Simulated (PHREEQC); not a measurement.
Part of a PHREEQC output (ion-association model, phreeqc.dat) (species under 1e-09 mol/kgw left out):

```
Initial solution 1.

-----------------------------Solution composition------------------------------

	Elements           Molality       Moles

	F                 2.770e-02   2.770e-02
	N(-3)             2.600e-02   2.600e-02
	S(6)              8.100e-03   8.100e-03
	Si                5.000e-07   5.000e-07

----------------------------Description of solution----------------------------

                                       pH  =   3.365      Charge balance
                                       pe  =   4.000
    Specific Conductance (µS/cm,  80°C)  = 7826
                        Density (g/cm³)  =   0.97273
                               Volume (L)  =   1.02988
                        Activity of water  =   0.999
                 Ionic strength (mol/kgw)  =   3.197e-02
                       Mass of water (kg)  =   1.000e+00
                 Total alkalinity (eq/kg)  =  -1.790e-02
                       Temperature (°C)  =  80.00
                  Electrical balance (eq)  =  -7.474e-17
 Percent error, 100*(Cat-|An|)/(Cat+|An|)  =  -0.00
                               Iterations  =  19
                                  Total H  = 1.111343e+02
                                  Total O  = 5.553862e+01

----------------------------Distribution of species----------------------------

                                               Log       Log       Log    mole V
   Species          Molality    Activity  Molality  Activity     Gamma  cm³/mol

   H+              5.024e-04   4.314e-04    -3.299    -3.365    -0.066      0.00
   H2O             5.551e+01   9.990e-01     1.744    -0.000     0.000     18.54
F             2.770e-02
   HF              1.604e-02   1.616e-02    -1.795    -1.792     0.003     13.90
   F-              1.024e-02   8.437e-03    -1.990    -2.074    -0.084     -2.45
   HF2-            7.045e-04   5.844e-04    -3.152    -3.233    -0.081     22.50
   SiF6-2          4.991e-07   2.424e-07    -6.302    -6.615    -0.314     42.86
N(-3)         2.600e-02
   NH4+            2.501e-02   2.039e-02    -1.602    -1.691    -0.089     18.08
   NH4SO4-         9.906e-04   8.217e-04    -3.004    -3.085    -0.081     46.93
   NH3             6.934e-07   6.985e-07    -6.159    -6.156     0.003     24.35
S(6)          8.100e-03
   SO4-2           6.461e-03   3.129e-03    -2.190    -2.505    -0.315     15.90
   NH4SO4-         9.906e-04   8.217e-04    -3.004    -3.085    -0.081     46.93
   HSO4-           6.483e-04   5.378e-04    -3.188    -3.269    -0.081     41.50
Si            5.000e-07
   SiF6-2          4.991e-07   2.424e-07    -6.302    -6.615    -0.314     42.86

------------------------------Saturation indices-------------------------------

  Phase               SI** log IAP   log K(353 K,   1 atm)

  Chalcedony       -6.02     -9.04   -3.01  SiO2
  H2(g)           -14.95    -18.08   -3.13  H2
  H2O(g)           -0.33     -0.00    0.33  H2O
  NH3(g)           -7.02     -6.16    0.86  NH3
  O2(g)           -38.13    -41.23   -3.11  O2
  Quartz           -5.74     -9.04   -3.30  SiO2
  SiO2(a)          -6.71     -9.04   -2.33  SiO2

**For a gas, SI = log10(fugacity). Fugacity = pressure * phi / 1 atm.
  For ideal gases, phi = 1.
```

What share of the F does its main species hold, and what mean charge does dissolved F carry?

HF holds 58 % of the F; over all its species the charge per F is -0.40.

No solid was allowed to form. Complexes and solids missing from the database can't appear. Constants without temperature data keep their 25 °C values here. SiF6-2 is the database's only silicon fluoride. Rows of some solids may be left out of the saturation table. The pe isn't typed and stays at its default of 4, so the indices of metals, sulfur and redox gases mean little. The printed conductance leaves out ions that have no diffusion coefficient in the database. Solids whose constants lack an enthalpy keep their 25 °C log K in the table.
